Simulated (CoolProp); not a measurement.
A single-stage vapour-compression cycle with the fluid: evaporating at 276.15 K (dew point), condensing at 326.15 K (bubble point), superheat 5 K, subcooling 8 K, compressor efficiency 0.9, no pressure losses. The same conditions are run with several fluids, on thermodynamics alone (safety and materials aside).

Model: reference Helmholtz-energy equation of state of each fluid (R1234yf: Lemmon 2022; carbonyl sulfide: Lemmon 2006; R1336mzz(Z): McLinden 2020; R236EA: Rui 2013; hydrogen sulfide: Lemmon 2006; chlorine: Thol 2021), in CoolProp.

```json
[
 {"fluid": "R1234yf", "cooling COP": "3.84", "pressure ratio": "4.00", "discharge temperature (K)": "329.7", "refrigerating effect (kJ/kg)": "108", "volumetric capacity (kJ/m³)": "2040"},
 {"fluid": "carbonyl sulfide", "cooling COP": "4.06", "pressure ratio": "3.41", "discharge temperature (K)": "372.0", "refrigerating effect (kJ/kg)": "214", "volumetric capacity (kJ/m³)": "4350"},
 {"fluid": "R1336mzz(Z)", "cooling COP": "4.22", "pressure ratio": "6.90", "discharge temperature (K)": "326.1", "refrigerating effect (kJ/kg)": "131", "volumetric capacity (kJ/m³)": "268"},
 {"fluid": "R236EA", "cooling COP": "4.11", "pressure ratio": "5.58", "discharge temperature (K)": "326.1", "refrigerating effect (kJ/kg)": "118", "volumetric capacity (kJ/m³)": "710"},
 {"fluid": "hydrogen sulfide", "cooling COP": "3.93", "pressure ratio": "3.36", "discharge temperature (K)": "390.6", "refrigerating effect (kJ/kg)": "370", "volumetric capacity (kJ/m³)": "6850"},
 {"fluid": "chlorine", "cooling COP": "4.17", "pressure ratio": "3.81", "discharge temperature (K)": "401.5", "refrigerating effect (kJ/kg)": "225", "volumetric capacity (kJ/m³)": "2960"}
]
```

The compression ends wet for: R1336mzz(Z); R236EA.
